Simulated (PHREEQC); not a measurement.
Make-up at 25 °C: 1 mmol/kgw NaAsO2 and 1 mmol/kgw NaOH. Closed to the air; pH follows from the charge balance.

Model: ion-association model, wateq4f.dat, run in PHREEQC.

This is a speciation only: nothing precipitates in the calculation.

### Question
Predict the pH, ionic strength.

### Answer
pH 10.98; ionic strength 0.00200 mol/kgw.

### Question
In which forms is As present?

### Answer
H2AsO3- 99 %, H3AsO3 1.4 % of the As.
